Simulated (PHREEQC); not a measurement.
Part of a PHREEQC output (ion-association model, wateq4f.dat) (species under 1e-09 mol/kgw left out):

```
Initial solution 1.

-----------------------------Solution composition------------------------------

	Elements           Molality       Moles

	K                 1.255e-03   1.255e-03
	P                 1.200e-03   1.200e-03

----------------------------Description of solution----------------------------

                                       pH  =   5.710      Charge balance
                                       pe  =   4.000
                        Activity of water  =   1.000
                 Ionic strength (mol/kgw)  =   1.314e-03
                       Mass of water (kg)  =   1.000e+00
                 Total alkalinity (eq/kg)  =   5.500e-05
                       Temperature (°C)  =  94.00
                  Electrical balance (eq)  =  -3.488e-14
 Percent error, 100*(Cat-|An|)/(Cat+|An|)  =  -0.00
                               Iterations  =   7
                                  Total H  = 1.110148e+02
                                  Total O  = 5.551102e+01

----------------------------Distribution of species----------------------------

                                               Log       Log       Log    mole V
   Species          Molality    Activity  Molality  Activity     Gamma  cm³/mol

   H+              2.036e-06   1.948e-06    -5.691    -5.710    -0.019      0.00
   OH-             2.336e-07   2.228e-07    -6.631    -6.652    -0.021     (0)
   H2O             5.551e+01   1.000e+00     1.744    -0.000     0.000     18.72
K             1.255e-03
   K+              1.255e-03   1.197e-03    -2.901    -2.922    -0.021     (0)
   KHPO4-          1.163e-07   1.110e-07    -6.934    -6.955    -0.020     (0)
P             1.200e-03
   H2PO4-          1.142e-03   1.090e-03    -2.942    -2.962    -0.020     (0)
   HPO4-2          5.730e-05   4.758e-05    -4.242    -4.323    -0.081     (0)
   H3PO4           6.097e-07   6.099e-07    -6.215    -6.215     0.000     (0)
   KHPO4-          1.163e-07   1.110e-07    -6.934    -6.955    -0.020     (0)

------------------------------Saturation indices-------------------------------

  Phase               SI** log IAP   log K(367 K,   1 atm)

  H2(g)           -19.42    -22.81   -3.39  H2
  H2O(g)           -0.06     -0.00    0.06  H2O
  O2(g)           -25.56    -28.67   -3.11  O2

**For a gas, SI = log10(fugacity). Fugacity = pressure * phi / 1 atm.
  For ideal gases, phi = 1.
```

Problem. What share of the P does its main species hold, and what mean charge does dissolved P carry?

Solution. H2PO4- holds 95 % of the P; over all its species the charge per P is -1.05.

No solid was allowed to form. H3PO4, which wateq4f.dat lacks, is added to it with the constant of phreeqc.dat. At this temperature some constants are extrapolated from 25 °C, and those without enthalpy data are left unchanged. Rows of some solids may be left out of the saturation table. The pe isn't typed and stays at its default of 4, so the indices of metals, sulfur and redox gases mean little. Solids whose constants lack an enthalpy keep their 25 °C log K in the table.
